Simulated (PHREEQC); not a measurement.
Part of a PHREEQC output (ion-association model, wateq4f.dat) (species under 1e-09 mol/kgw left out):

```
Initial solution 1.

-----------------------------Solution composition------------------------------

	Elements           Molality       Moles

	B                 6.480e-03   6.480e-03
	C(4)              4.800e-04   4.800e-04
	Cl                3.200e-03   3.200e-03
	Li                3.200e-03   3.200e-03
	Na                3.720e-03   3.720e-03

----------------------------Description of solution----------------------------

                                       pH  =   9.226      Charge balance
                                       pe  =   4.000
                        Activity of water  =   1.000
                 Ionic strength (mol/kgw)  =   6.958e-03
                       Mass of water (kg)  =   1.000e+00
                 Total alkalinity (eq/kg)  =   3.720e-03
                       Total CO2 (mol/kg)  =   4.800e-04
                       Temperature (°C)  =  20.00
                  Electrical balance (eq)  =  -6.725e-18
 Percent error, 100*(Cat-|An|)/(Cat+|An|)  =  -0.00
                               Iterations  =   6
                                  Total H  = 1.110291e+02
                                  Total O  = 5.552711e+01

----------------------------Distribution of species----------------------------

                                               Log       Log       Log    mole V
   Species          Molality    Activity  Molality  Activity     Gamma  cm³/mol

   OH-             1.247e-05   1.142e-05    -4.904    -4.942    -0.039     (0)
   H2O             5.551e+01   9.997e-01     1.744    -0.000     0.000     18.05
B             6.480e-03
   H3BO3           3.293e-03   3.299e-03    -2.482    -2.482     0.001     (0)
   H2BO3-          3.187e-03   2.910e-03    -2.497    -2.536    -0.039     (0)
C(4)          4.800e-04
   HCO3-           4.372e-04   4.017e-04    -3.359    -3.396    -0.037     (0)
   CO3-2           3.992e-05   2.846e-05    -4.399    -4.546    -0.147     (0)
   NaCO3-          1.522e-06   1.398e-06    -5.818    -5.854    -0.037     (0)
   NaHCO3          7.691e-07   7.704e-07    -6.114    -6.113     0.001     (0)
   CO2             5.747e-07   5.756e-07    -6.241    -6.240     0.001     (0)
Cl            3.200e-03
   Cl-             3.200e-03   2.929e-03    -2.495    -2.533    -0.038     (0)
Li            3.200e-03
   Li+             3.200e-03   2.944e-03    -2.495    -2.531    -0.036     (0)
Na            3.720e-03
   Na+             3.718e-03   3.410e-03    -2.430    -2.467    -0.038     (0)
   NaCO3-          1.522e-06   1.398e-06    -5.818    -5.854    -0.037     (0)
   NaHCO3          7.691e-07   7.704e-07    -6.114    -6.113     0.001     (0)

------------------------------Saturation indices-------------------------------

  Phase               SI** log IAP   log K(293 K,   1 atm)

  CO2(g)           -4.83     -6.24   -1.41  CO2
  H2(g)           -26.45    -29.58   -3.13  H2
  H2O(g)           -1.64     -0.00    1.64  H2O
  Halite           -6.57     -5.00    1.57  NaCl
  Nahcolite        -5.27     -5.86   -0.59  NaHCO3
  Natron           -7.97     -9.48   -1.51  Na2CO3:10H2O
  O2(g)           -32.01    -34.86   -2.85  O2
  Thermonatrite    -9.64     -9.48    0.16  Na2CO3:H2O
  Trona           -14.77    -15.34   -0.57  NaHCO3:Na2CO3:2H2O

**For a gas, SI = log10(fugacity). Fugacity = pressure * phi / 1 atm.
  For ideal gases, phi = 1.
```

### Question
What share of the B does its main species hold, and what mean charge does dissolved B carry?

### Answer
H3BO3 holds 51 % of the B; over all its species the charge per B is -0.49.

No solid was allowed to form. Species that the database lacks are ignored. Rows of some solids may be left out of the saturation table. The pe isn't typed and stays at its default of 4, so the indices of metals, sulfur and redox gases mean little.
